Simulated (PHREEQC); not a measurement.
PHREEQC input (ion-association model, phreeqc.dat):

```
SOLUTION 1
  temp 25
  units mol/kgw
  pH 7 charge
  S(6) 0.0074
  Zn 0.0074
  Cl 0.16
END
```

Output (species under 1e-12 mol/kgw left out):

```
Initial solution 1.

-----------------------------Solution composition------------------------------

	Elements           Molality       Moles

	Cl                1.600e-01   1.600e-01
	S(6)              7.400e-03   7.400e-03
	Zn                7.400e-03   7.400e-03

----------------------------Description of solution----------------------------

                                       pH  =   0.908      Charge balance
                                       pe  =   4.000
    Specific Conductance (µS/cm,  25°C)  = 53429
                        Density (g/cm³)  =   1.00102
                               Volume (L)  =   1.00600
                        Activity of water  =   0.994
                 Ionic strength (mol/kgw)  =   1.750e-01
                       Mass of water (kg)  =   1.000e+00
                 Total alkalinity (eq/kg)  =  -1.600e-01
                       Temperature (°C)  =  25.00
                  Electrical balance (eq)  =  -1.039e-14
 Percent error, 100*(Cat-|An|)/(Cat+|An|)  =  -0.00
                               Iterations  =   8
                                  Total H  = 1.111724e+02
                                  Total O  = 5.553582e+01

----------------------------Distribution of species----------------------------

                                               Log       Log       Log    mole V
   Species          Molality    Activity  Molality  Activity     Gamma  cm³/mol

   H+              1.540e-01   1.236e-01    -0.812    -0.908    -0.095      0.00
   H2O             5.551e+01   9.944e-01     1.744    -0.002     0.000     18.07
Cl            1.600e-01
   Cl-             1.590e-01   1.153e-01    -0.799    -0.938    -0.139     18.43
   ZnCl+           8.387e-04   6.109e-04    -3.076    -3.214    -0.138    -14.30
   ZnCl2           7.086e-05   7.377e-05    -4.150    -4.132     0.017    102.03
   ZnCl3-          1.311e-05   9.547e-06    -4.882    -5.020    -0.138     15.99
   ZnCl4-2         1.769e-06   5.518e-07    -5.752    -6.258    -0.506    147.19
   ZnOHCl          5.806e-11   6.045e-11   -10.236   -10.219     0.017     (0)
S(6)          7.400e-03
   HSO4-           6.006e-03   4.518e-03    -2.221    -2.345    -0.124     40.63
   SO4-2           1.224e-03   3.759e-04    -2.912    -3.425    -0.513     15.97
   ZnSO4           1.665e-04   1.734e-04    -3.778    -3.761     0.017     21.71
   Zn(SO4)2-2      1.654e-06   5.297e-07    -5.781    -6.276    -0.495    -10.38
Zn            7.400e-03
   Zn+2            6.307e-03   1.968e-03    -2.200    -2.706    -0.506    -24.53
   ZnCl+           8.387e-04   6.109e-04    -3.076    -3.214    -0.138    -14.30
   ZnSO4           1.665e-04   1.734e-04    -3.778    -3.761     0.017     21.71
   ZnCl2           7.086e-05   7.377e-05    -4.150    -4.132     0.017    102.03
   ZnCl3-          1.311e-05   9.547e-06    -4.882    -5.020    -0.138     15.99
   ZnCl4-2         1.769e-06   5.518e-07    -5.752    -6.258    -0.506    147.19
   Zn(SO4)2-2      1.654e-06   5.297e-07    -5.781    -6.276    -0.495    -10.38
   ZnOHCl          5.806e-11   6.045e-11   -10.236   -10.219     0.017     (0)
   ZnOH+           2.307e-11   1.736e-11   -10.637   -10.761    -0.124     (0)

------------------------------Saturation indices-------------------------------

  Phase               SI** log IAP   log K(298 K,   1 atm)

  H2(g)            -9.86    -12.97   -3.10  H2
  H2O(g)           -1.51     -0.00    1.50  H2O
  O2(g)           -63.56    -66.45   -2.89  O2
  Zn(OH)2(e)      -12.40     -0.90   11.50  Zn(OH)2

**For a gas, SI = log10(fugacity). Fugacity = pressure * phi / 1 atm.
  For ideal gases, phi = 1.
```

Precipitation was switched off in this run. Rows of some solids may be left out of the saturation table. The pe isn't typed and stays at its default of 4, so the indices of metals, sulfur and redox gases mean little.
